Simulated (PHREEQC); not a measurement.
# Ultrapure water in contact with air or piping: speciation

Synthetic water in mg/kgw, 25 °C, pH 5.71, pe 9.6: Na 0.0107; K 0.00362; Ca 0.00868; Mg 0.00692; Cl 0.0117; S(6) as SO4 0.01; Alkalinity as HCO3 0.0595; Zn 3.45e-05; Ni 1.22e-05; Sr 0.000907; F 8.45e-05; N(5) as NO3 0.00256; Si as SiO2 0.000127.

Cl is adjusted to close the charge balance.
Valence states are taken as typed.

Computed with PHREEQC (ion-association model, wateq4f.dat).

Question: Give the saturation index SI = log(IAP/K) of Chalcedony (SiO2), SiO2(a) (SiO2), Quartz (SiO2), before anything precipitates. Which could form?

Answer: Chalcedony -5.12; SiO2(a) -5.96; Quartz -4.69. All of them are undersaturated.

SiF6-2 is the database's only silicon fluoride.

A positive SI says that a solid can form, not how fast.
